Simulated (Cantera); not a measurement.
Standard-state values (1 bar) from the NASA 1993 polynomials, evaluated with Cantera. Values are per mole of reaction as written; species without (g) are pure solids or liquids, kept so even where they would boil at 1 bar.

TiCl4(g) + H(g) + NH3(g) → TiCl3(g) + NH4Cl

```json
[
 {"T (K)": "375", "ΔH° (kJ)": "-261.8", "ΔS° (J/K)": "-247.7", "ΔG° (kJ)": "-168.9", "log10 K": "23.53"},
 {"T (K)": "400", "ΔH° (kJ)": "[?]", "ΔS° (J/K)": "[?]", "ΔG° (kJ)": "[?]", "log10 K": "[?]"},
 {"T (K)": "425", "ΔH° (kJ)": "-260.7", "ΔS° (J/K)": "-244.9", "ΔG° (kJ)": "-156.6", "log10 K": "19.25"},
 {"T (K)": "450", "ΔH° (kJ)": "-260.0", "ΔS° (J/K)": "-243.4", "ΔG° (kJ)": "-150.5", "log10 K": "17.47"},
 {"T (K)": "475", "ΔH° (kJ)": "[?]", "ΔS° (J/K)": "[?]", "ΔG° (kJ)": "[?]", "log10 K": "[?]"},
 {"T (K)": "500", "ΔH° (kJ)": "-255.6", "ΔS° (J/K)": "-233.9", "ΔG° (kJ)": "-138.7", "log10 K": "14.49"},
 {"T (K)": "525", "ΔH° (kJ)": "[?]", "ΔS° (J/K)": "[?]", "ΔG° (kJ)": "[?]", "log10 K": "[?]"},
 {"T (K)": "550", "ΔH° (kJ)": "[?]", "ΔS° (J/K)": "[?]", "ΔG° (kJ)": "[?]", "log10 K": "[?]"},
 {"T (K)": "575", "ΔH° (kJ)": "-254.9", "ΔS° (J/K)": "-232.5", "ΔG° (kJ)": "-121.2", "log10 K": "11.01"},
 {"T (K)": "600", "ΔH° (kJ)": "-254.6", "ΔS° (J/K)": "-232.0", "ΔG° (kJ)": "-115.4", "log10 K": "10.05"}
]
```

Task: Some entries are withheld; supply them.

Result: 
- 400, ΔH° (kJ): -261.3
- 400, ΔS° (J/K): -246.4
- 400, ΔG° (kJ): -162.7
- 400, log10 K: 21.25
- 475, ΔH° (kJ): -255.8
- 475, ΔS° (J/K): -234.1
- 475, ΔG° (kJ): -144.6
- 475, log10 K: 15.90
- 525, ΔH° (kJ): -255.4
- 525, ΔS° (J/K): -233.5
- 525, ΔG° (kJ): -132.9
- 525, log10 K: 13.22
- 550, ΔH° (kJ): -255.2
- 550, ΔS° (J/K): -233.0
- 550, ΔG° (kJ): -127.0
- 550, log10 K: 12.06
